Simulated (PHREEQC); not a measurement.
Part of a PHREEQC output (ion-association model, phreeqc.dat) (species under 1e-09 mol/kgw left out):

```
Initial solution 1.

-----------------------------Solution composition------------------------------

	Elements           Molality       Moles

	C(4)              2.100e-04   2.100e-04
	Cl                1.260e-01   1.260e-01
	Mg                6.344e-02   6.344e-02
	Na                2.100e-04   2.100e-04
	S(6)              4.400e-04   4.400e-04

----------------------------Description of solution----------------------------

                                       pH  =   6.605      Charge balance
                                       pe  =   4.000
    Specific Conductance (µS/cm,  89°C)  = 31772
                        Density (g/cm³)  =   0.97112
                               Volume (L)  =   1.03599
                        Activity of water  =   0.997
                 Ionic strength (mol/kgw)  =   1.894e-01
                       Mass of water (kg)  =   1.000e+00
                 Total alkalinity (eq/kg)  =   2.100e-04
                       Total CO2 (mol/kg)  =   2.100e-04
                       Temperature (°C)  =  89.00
                  Electrical balance (eq)  =  -1.138e-17
 Percent error, 100*(Cat-|An|)/(Cat+|An|)  =  -0.00
                               Iterations  =  10
                                  Total H  = 1.110126e+02
                                  Total O  = 5.550861e+01

----------------------------Distribution of species----------------------------

                                               Log       Log       Log    mole V
   Species          Molality    Activity  Molality  Activity     Gamma  cm³/mol

   OH-             2.232e-06   1.518e-06    -5.651    -5.819    -0.167     -4.22
   H+              3.190e-07   2.482e-07    -6.496    -6.605    -0.109      0.00
   H2O             5.551e+01   9.968e-01     1.744    -0.001     0.000     18.65
C(4)          2.100e-04
   HCO3-           1.141e-04   8.240e-05    -3.943    -4.084    -0.141     26.22
   MgHCO3+         4.827e-05   3.343e-05    -4.316    -4.476    -0.160      6.10
   CO2             4.644e-05   4.851e-05    -4.333    -4.314     0.019     38.03
   MgCO3           1.128e-06   1.178e-06    -5.948    -5.929     0.019    -17.08
   CO3-2           8.961e-08   2.441e-08    -7.048    -7.612    -0.565     -8.71
   NaHCO3          4.975e-09   5.196e-09    -8.303    -8.284     0.019      1.80
   NaCO3-          1.364e-09   9.795e-10    -8.865    -9.009    -0.144      0.16
Cl            1.260e-01
   Cl-             1.260e-01   8.676e-02    -0.900    -1.062    -0.162     17.57
Mg            6.344e-02
   Mg+2            6.299e-02   1.892e-02    -1.201    -1.723    -0.522    -23.10
   MgSO4           3.558e-04   3.716e-04    -3.449    -3.430     0.019      7.10
   MgHCO3+         4.827e-05   3.343e-05    -4.316    -4.476    -0.160      6.10
   MgOH+           4.331e-05   3.214e-05    -4.363    -4.493    -0.129     (0)
   MgCO3           1.128e-06   1.178e-06    -5.948    -5.929     0.019    -17.08
Na            2.100e-04
   Na+             2.100e-04   1.511e-04    -3.678    -3.821    -0.143      0.71
   NaSO4-          3.157e-08   2.281e-08    -7.501    -7.642    -0.141     12.26
   NaHCO3          4.975e-09   5.196e-09    -8.303    -8.284     0.019      1.80
   NaCO3-          1.364e-09   9.795e-10    -8.865    -9.009    -0.144      0.16
S(6)          4.400e-04
   MgSO4           3.558e-04   3.716e-04    -3.449    -3.430     0.019      7.10
   SO4-2           8.420e-05   2.156e-05    -4.075    -4.666    -0.592     16.98
   NaSO4-          3.157e-08   2.281e-08    -7.501    -7.642    -0.141     12.26
   HSO4-           3.854e-09   2.767e-09    -8.414    -8.558    -0.144     41.76

------------------------------Saturation indices-------------------------------

  Phase               SI** log IAP   log K(362 K,   1 atm)

  CO2(g)           -2.38     -4.31   -1.94  CO2
  H2(g)           -21.47    -24.59   -3.12  H2
  H2O(g)           -0.18     -0.00    0.18  H2O
  Halite           -6.49     -4.88    1.61  NaCl
  O2(g)           -23.09    -26.20   -3.11  O2

**For a gas, SI = log10(fugacity). Fugacity = pressure * phi / 1 atm.
  For ideal gases, phi = 1.
```

Problem. What share of the C does its main species hold, and what mean charge does dissolved C carry?

Solution. HCO3- holds 54 % of the C; over all its species the charge per C is -0.31.

This is a speciation only: nothing precipitates in the calculation. Constants without temperature data keep their 25 °C values here. Rows of some solids may be left out of the saturation table. The pe isn't typed and stays at its default of 4, so the indices of metals, sulfur and redox gases mean little. Solids whose constants lack an enthalpy keep their 25 °C log K in the table.
